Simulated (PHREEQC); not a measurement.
PHREEQC input (ion-association model, wateq4f.dat):

```
SOLUTION 1
  temp 25
  units mol/kgw
  pH 7 charge
  Cl 0.26
  Cu(2) 0.13
  B 0.14
  F 0.56
  S(6) 0.023
  Na 0.046
END
```

Output (species under 1e-10 mol/kgw left out):

```
Initial solution 1.

-----------------------------Solution composition------------------------------

	Elements           Molality       Moles

	B                 1.400e-01   1.400e-01
	Cl                2.600e-01   2.600e-01
	Cu(2)             1.300e-01   1.300e-01
	F                 5.600e-01   5.600e-01
	Na                4.600e-02   4.600e-02
	S(6)              2.300e-02   2.300e-02

----------------------------Description of solution----------------------------

                                       pH  =   1.024      Charge balance
                                       pe  =   4.000
                        Activity of water  =   0.988
                 Ionic strength (mol/kgw)  =   5.138e-01
                       Mass of water (kg)  =   1.000e+00
                 Total alkalinity (eq/kg)  =  -5.600e-01
                       Temperature (°C)  =  25.00
                  Electrical balance (eq)  =  -1.288e-12
 Percent error, 100*(Cat-|An|)/(Cat+|An|)  =  -0.00
                               Iterations  =  12
                                  Total H  = 1.111771e+02
                                  Total O  = 5.561055e+01

----------------------------Distribution of species----------------------------

                                               Log       Log       Log    mole V
   Species          Molality    Activity  Molality  Activity     Gamma  cm³/mol

   H+              1.240e-01   9.467e-02    -0.907    -1.024    -0.117      0.00
   H2O             5.551e+01   9.879e-01     1.744    -0.005     0.000     18.07
B             1.400e-01
   BF4-            1.337e-01   7.872e-02    -0.874    -1.104    -0.230     (0)
   BF3OH-          3.124e-03   1.839e-03    -2.505    -2.735    -0.230     (0)
   H3BO3           2.888e-03   3.250e-03    -2.539    -2.488     0.051     (0)
   BF2(OH)2-       2.712e-04   1.597e-04    -3.567    -3.797    -0.230     (0)
   BF(OH)3-        2.410e-07   1.418e-07    -6.618    -6.848    -0.230     (0)
Cl            2.600e-01
   Cl-             2.413e-01   1.548e-01    -0.618    -0.810    -0.193     (0)
   CuCl+           1.709e-02   1.108e-02    -1.767    -1.955    -0.188     (0)
   CuCl2           8.184e-04   9.212e-04    -3.087    -3.036     0.051     (0)
   CuCl3-          7.806e-07   5.060e-07    -6.108    -6.296    -0.188     (0)
   CuCl4-2         1.843e-09   3.926e-10    -8.734    -9.406    -0.672     (0)
Cu(2)         1.300e-01
   Cu+2            1.074e-01   2.659e-02    -0.969    -1.575    -0.606     (0)
   CuCl+           1.709e-02   1.108e-02    -1.767    -1.955    -0.188     (0)
   CuSO4           4.655e-03   5.240e-03    -2.332    -2.281     0.051     (0)
   CuCl2           8.184e-04   9.212e-04    -3.087    -3.036     0.051     (0)
   CuF+            7.227e-05   5.305e-05    -4.141    -4.275    -0.134     (0)
   CuCl3-          7.806e-07   5.060e-07    -6.108    -6.296    -0.188     (0)
   CuOH+           4.281e-09   2.775e-09    -8.369    -8.557    -0.188     (0)
   CuCl4-2         1.843e-09   3.926e-10    -8.734    -9.406    -0.672     (0)
F             5.600e-01
   BF4-            1.337e-01   7.872e-02    -0.874    -1.104    -0.230     (0)
   HF              1.383e-02   1.556e-02    -1.859    -1.808     0.051     (0)
   BF3OH-          3.124e-03   1.839e-03    -2.505    -2.735    -0.230     (0)
   H2F2            5.609e-04   6.313e-04    -3.251    -3.200     0.051     (0)
   BF2(OH)2-       2.712e-04   1.597e-04    -3.567    -3.797    -0.230     (0)
   F-              1.739e-04   1.096e-04    -3.760    -3.960    -0.200     (0)
   CuF+            7.227e-05   5.305e-05    -4.141    -4.275    -0.134     (0)
   HF2-            1.039e-05   6.546e-06    -4.984    -5.184    -0.200     (0)
   NaF             1.817e-06   2.045e-06    -5.741    -5.689     0.051     (0)
   BF(OH)3-        2.410e-07   1.418e-07    -6.618    -6.848    -0.230     (0)
Na            4.600e-02
   Na+             4.577e-02   3.242e-02    -1.339    -1.489    -0.150     (0)
   NaSO4-          2.272e-04   1.568e-04    -3.644    -3.805    -0.161     (0)
   NaF             1.817e-06   2.045e-06    -5.741    -5.689     0.051     (0)
S(6)          2.300e-02
   HSO4-           1.337e-02   8.883e-03    -1.874    -2.051    -0.178     (0)
   SO4-2           4.750e-03   9.650e-04    -2.323    -3.015    -0.692     (0)
   CuSO4           4.655e-03   5.240e-03    -2.332    -2.281     0.051     (0)
   NaSO4-          2.272e-04   1.568e-04    -3.644    -3.805    -0.161     (0)

------------------------------Saturation indices-------------------------------

  Phase               SI** log IAP   log K(298 K,   1 atm)

  Antlerite       -11.96     -3.67    8.29  Cu3(OH)4SO4
  Atacamite        -8.25     -0.91    7.34  Cu2(OH)3Cl
  Brochantite     -18.55     -3.21   15.34  Cu4(OH)6SO4
  Chalcanthite     -1.98     -4.62   -2.64  CuSO4:5H2O
  Cu(OH)2          -8.18      0.46    8.64  Cu(OH)2
  CuF2             -8.88     -9.50   -0.62  CuF2
  CuF2:2H2O        -4.96     -9.51   -4.55  CuF2:2H2O
  CuOCuSO4        -15.65     -4.12   11.53  CuO:CuSO4
  CuSO4            -7.60     -4.59    3.01  CuSO4
  H2(g)           -10.05    -13.20   -3.15  H2
  H2O(g)           -1.52     -0.01    1.51  H2O
  Halite           -3.88     -2.30    1.58  NaCl
  Langite         -20.00     -3.21   16.79  Cu4(OH)6SO4:H2O
  Melanothallite   -6.93     -3.20    3.73  CuCl2
  Mirabilite       -4.93     -6.05   -1.11  Na2SO4:10H2O
  O2(g)           -63.10    -66.00   -2.89  O2
  Tenorite         -7.15      0.47    7.62  CuO
  Thenardite       -5.81     -5.99   -0.18  Na2SO4

**For a gas, SI = log10(fugacity). Fugacity = pressure * phi / 1 atm.
  For ideal gases, phi = 1.
```

Precipitation was switched off in this run. Real BF4- forms and hydrolyses slowly; the run takes it at equilibrium. Rows of some solids may be left out of the saturation table. The pe isn't typed and stays at its default of 4, so the indices of metals, sulfur and redox gases mean little.
